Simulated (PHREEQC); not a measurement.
Solution A (0.028 mol HF and 0.012 mol CsF per kg of water) is mixed with solution B (0.0098 mol HF, 0.0013 mol (CH3)4NF and 1.1e-05 mol H4SiO4 per kg of water) at 45 °C; shares are by mass of water, 1 kg in all. Oxygen is held at 0.21 atm. The system is closed to CO2. Precipitation was switched off in this run.

Equilibrium calculation in PHREEQC: ion-association model, wateq4f.dat.

```json
[
 {"share of solution B": "0", "pH": "2.98", "HF (mol/kgw)": "0.0242", "HF2- (mol/kgw)": "0.00124"},
 {"share of solution B": "0.1", "pH": "2.97", "HF (mol/kgw)": "0.0227", "HF2- (mol/kgw)": "0.00107"},
 {"share of solution B": "0.2", "pH": "2.97", "HF (mol/kgw)": "0.0211", "HF2- (mol/kgw)": "0.000918"},
 {"share of solution B": "0.3", "pH": "2.96", "HF (mol/kgw)": "0.0196", "HF2- (mol/kgw)": "0.000774"},
 {"share of solution B": "0.4", "pH": "2.95", "HF (mol/kgw)": "0.0180", "HF2- (mol/kgw)": "0.000641"},
 {"share of solution B": "0.5", "pH": "2.95", "HF (mol/kgw)": "0.0165", "HF2- (mol/kgw)": "0.000519"},
 {"share of solution B": "0.6", "pH": "2.93", "HF (mol/kgw)": "0.0148", "HF2- (mol/kgw)": "0.000408"},
 {"share of solution B": "0.7", "pH": "2.92", "HF (mol/kgw)": "0.0132", "HF2- (mol/kgw)": "0.000310"},
 {"share of solution B": "0.8", "pH": "2.90", "HF (mol/kgw)": "0.0115", "HF2- (mol/kgw)": "0.000224"},
 {"share of solution B": "0.9", "pH": "2.88", "HF (mol/kgw)": "0.00978", "HF2- (mol/kgw)": "0.000151"},
 {"share of solution B": "1", "pH": "2.84", "HF (mol/kgw)": "0.00798", "HF2- (mol/kgw)": "9.25e-5"}
]
```

(CH3)4N+ isn't in the database: it is added as a free cation with an ion size of 4 Å. Away from 25 °C the constants follow the database's enthalpies or fits; those with neither stay at their 25 °C values. SiF6-2 is the database's only silicon fluoride.
